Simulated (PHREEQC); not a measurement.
PHREEQC input (ion-association model, wateq4f.dat):

```
SOLUTION 1
  temp 20
  units mol/kgw
  pH 7 charge
  S(6) 0.262141
  Ni 0.002
  Mg 4.9e-05
  Na 0.52
  C(4) 1 CO2(g) -1
END
```

Output:

```
Initial solution 1.

-----------------------------Solution composition------------------------------

	Elements           Molality       Moles

	C(4)              3.455e-03   3.455e-03  Equilibrium with CO2(g)
	Mg                4.900e-05   4.900e-05
	Na                5.200e-01   5.200e-01
	Ni                2.000e-03   2.000e-03
	S(6)              2.621e-01   2.621e-01

----------------------------Description of solution----------------------------

                                       pH  =   4.380      Charge balance
                                       pe  =   4.000
                        Activity of water  =   0.988
                 Ionic strength (mol/kgw)  =   6.279e-01
                       Mass of water (kg)  =   1.000e+00
                 Total alkalinity (eq/kg)  =  -1.840e-04
                       Total CO2 (mol/kg)  =   3.455e-03
                       Temperature (°C)  =  20.00
                  Electrical balance (eq)  =  -6.254e-11
 Percent error, 100*(Cat-|An|)/(Cat+|An|)  =  -0.00
                               Iterations  =  10
                                  Total H  = 1.110127e+02
                                  Total O  = 5.656176e+01

----------------------------Distribution of species----------------------------

                                               Log       Log       Log    mole V
   Species          Molality    Activity  Molality  Activity     Gamma  cm³/mol

   H+              5.495e-05   4.167e-05    -4.260    -4.380    -0.120      0.00
   OH-             2.610e-10   1.610e-10    -9.583    -9.793    -0.210     (0)
   H2O             5.551e+01   9.879e-01     1.744    -0.005     0.000     18.05
C(4)          3.455e-03
   CO2             3.391e-03   3.919e-03    -2.470    -2.407     0.063     (0)
   HCO3-           5.662e-05   3.856e-05    -4.247    -4.414    -0.167     (0)
   NaHCO3          5.885e-06   6.801e-06    -5.230    -5.167     0.063     (0)
   NiHCO3+         1.605e-06   1.195e-06    -5.794    -5.923    -0.128     (0)
   NiCO3           5.611e-08   6.484e-08    -7.251    -7.188     0.063     (0)
   MgHCO3+         3.552e-09   2.259e-09    -8.450    -8.646    -0.197     (0)
   NaCO3-          2.586e-10   1.761e-10    -9.587    -9.754    -0.167     (0)
   CO3-2           1.812e-10   3.897e-11    -9.742   -10.409    -0.667     (0)
   MgCO3           1.521e-13   1.758e-13   -12.818   -12.755     0.063     (0)
   Ni(CO3)2-2      1.432e-14   4.391e-15   -13.844   -14.357    -0.513     (0)
H(0)          2.238e-20
   H2              1.119e-20   1.293e-20   -19.951   -19.888     0.063     (0)
Mg            4.900e-05
   MgSO4           3.151e-05   3.642e-05    -4.502    -4.439     0.063     (0)
   Mg+2            1.748e-05   5.105e-06    -4.757    -5.292    -0.535     (0)
   MgHCO3+         3.552e-09   2.259e-09    -8.450    -8.646    -0.197     (0)
   MgOH+           3.914e-13   2.776e-13   -12.407   -12.557    -0.149     (0)
   MgCO3           1.521e-13   1.758e-13   -12.818   -12.755     0.063     (0)
Na            5.200e-01
   Na+             4.425e-01   3.136e-01    -0.354    -0.504    -0.149     (0)
   NaSO4-          7.751e-02   5.279e-02    -1.111    -1.277    -0.167     (0)
   NaHCO3          5.885e-06   6.801e-06    -5.230    -5.167     0.063     (0)
   NaCO3-          2.586e-10   1.761e-10    -9.587    -9.754    -0.167     (0)
Ni            2.000e-03
   NiSO4           1.257e-03   1.453e-03    -2.901    -2.838     0.063     (0)
   Ni+2            7.318e-04   2.244e-04    -3.136    -3.649    -0.513     (0)
   Ni(SO4)2-2      9.219e-06   2.827e-06    -5.035    -5.549    -0.513     (0)
   NiHCO3+         1.605e-06   1.195e-06    -5.794    -5.923    -0.128     (0)
   NiCO3           5.611e-08   6.484e-08    -7.251    -7.188     0.063     (0)
   NiOH+           6.903e-10   5.137e-10    -9.161    -9.289    -0.128     (0)
   Ni(CO3)2-2      1.432e-14   4.391e-15   -13.844   -14.357    -0.513     (0)
   Ni(OH)2         1.092e-14   1.261e-14   -13.962   -13.899     0.063     (0)
   Ni(OH)3-        4.019e-21   2.991e-21   -20.396   -20.524    -0.128     (0)
O(0)          0.000e+00
   O2              0.000e+00   0.000e+00   -54.318   -54.255     0.063     (0)
S(6)          2.621e-01
   SO4-2           1.831e-01   3.469e-02    -0.737    -1.460    -0.723     (0)
   NaSO4-          7.751e-02   5.279e-02    -1.111    -1.277    -0.167     (0)
   NiSO4           1.257e-03   1.453e-03    -2.901    -2.838     0.063     (0)
   HSO4-           1.933e-04   1.263e-04    -3.714    -3.899    -0.185     (0)
   MgSO4           3.151e-05   3.642e-05    -4.502    -4.439     0.063     (0)
   Ni(SO4)2-2      9.219e-06   2.827e-06    -5.035    -5.549    -0.513     (0)

------------------------------Saturation indices-------------------------------

  Phase               SI** log IAP   log K(293 K,   1 atm)

  Brucite         -13.72      3.46   17.18  Mg(OH)2
  Bunsenite        -7.64      5.11   12.75  NiO
  CO2(g)           -1.00     -2.41   -1.41  CO2
  Epsomite         -4.61     -6.79   -2.18  MgSO4:7H2O
  H2(g)           -16.76    -19.89   -3.13  H2
  H2O(g)           -1.65     -0.01    1.64  H2O
  Magnesite        -7.75    -15.70   -7.95  MgCO3
  Mirabilite       -1.17     -2.52   -1.35  Na2SO4:10H2O
  Morenosite       -2.75     -5.15   -2.40  NiSO4:7H2O
  Nahcolite        -4.32     -4.92   -0.59  NaHCO3
  Natron           -9.96    -11.47   -1.51  Na2CO3:10H2O
  Ni(OH)2          -5.32      5.10   10.42  Ni(OH)2
  Ni4(OH)6SO4     -21.81     10.19   32.00  Ni4(OH)6SO4
  O2(g)           -51.40    -54.26   -2.85  O2
  Retgersite       -3.09     -5.14   -2.05  NiSO4:6H2O
  Thenardite       -2.30     -2.47   -0.17  Na2SO4
  Thermonatrite   -11.58    -11.42    0.16  Na2CO3:H2O
  Trona           -15.77    -16.34   -0.57  NaHCO3:Na2CO3:2H2O

**For a gas, SI = log10(fugacity). Fugacity = pressure * phi / 1 atm.
  For ideal gases, phi = 1.
```

No solid was allowed to form. Rows of some solids may be left out of the saturation table. The pe isn't typed and stays at its default of 4, so the indices of metals, sulfur and redox gases mean little.
